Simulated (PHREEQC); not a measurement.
0.022 mol of Quartz (SiO2) reacts with 1 kg of water at 40 °C by the database's rate law, with 1.1 m² per mol, salt factor 1. O2 is buffered at 0.21 atm. CO2 is held at log p = -1.5 (atm). No other solid was allowed to form.

Base run: PHREEQC, ion-association model, phreeqc.dat. Each further column changes one thing. The table gives dissolved Si (mol/kgw).

```tsv
time (s)	base	surface area ten times larger	temperature from 40 to 55 °C
1250000	3.50e-9	3.50e-8	1.70e-8
3750000	1.05e-8	1.05e-7	5.09e-8
6250000	1.75e-8	1.75e-7	8.49e-8
8750000	2.45e-8	2.45e-7	1.19e-7
1.12e7	3.15e-8	3.14e-7	1.53e-7
1.25e7	3.50e-8	3.49e-7	1.70e-7
1.50e7	4.20e-8	4.19e-7	2.04e-7
1.75e7	4.90e-8	4.89e-7	2.38e-7
2.00e7	5.60e-8	5.59e-7	2.72e-7
```

At this temperature some constants are extrapolated from 25 °C, and those without enthalpy data are left unchanged.
